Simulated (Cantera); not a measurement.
Predominance diagram of Sr at 975 K against the partial pressures of O2 and Cl2 (log10, bar). Source: NASA polynomial tables (part measured, part estimated), evaluated in Cantera. Candidates: Sr(s), SrCl2(s), SrO(s). Only these pure phases compete in this equilibrium. Not in the tables: the peroxide, oxide halides.

```
log p(Cl2) \ log p(O2)
        columns: -45, -41.8, -38.6, -35.4, -32.1, -28.9, -25.7, -22.5, -19.3, -16.1, -12.9, -9.6, -6.4, -3.2, 0
      0  A A A A A A A A A A A A A A A
   -3.7  A A A A A A A A A A A A A A A
   -7.3  A A A A A A A A A A A A A A A
    -11  A A A A A A A A A A A A A A B
  -14.7  A A A A A A A A A A A B B B B
  -18.3  A A A A A A A A A B B B B B B
    -22  A A A A A A A B B B B B B B B
  -25.7  A A A A A B B B B B B B B B B
  -29.3  A A B B B B B B B B B B B B B
    -33  B B B B B B B B B B B B B B B
  -36.7  B B B B B B B B B B B B B B B
  -40.3  B B B B B B B B B B B B B B B
    -44  B B B B B B B B B B B B B B B
```

A: SrCl2(s); B: SrO(s).
